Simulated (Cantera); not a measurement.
Cantera with NASA thermochemical tables; ideal gases at 1 bar, condensed phases pure. Values are per mole of reaction as written; species without (g) are pure solids or liquids, kept so even where they would boil at 1 bar. VO: taken at fixed stoichiometry.

Problem. Between 2423 and 2823 K, where is each reaction favourable under standard conditions?
- V2O3 ⇌ O(g) + 2 VO

Solution. 
- V2O3 ⇌ O(g) + 2 VO: ΔG° is 239 kJ at 2423 K and 181 kJ at 2823 K; it stays positive (K < 1). ΔH° is 589 kJ and ΔS° 144 J/K at 2823 K.
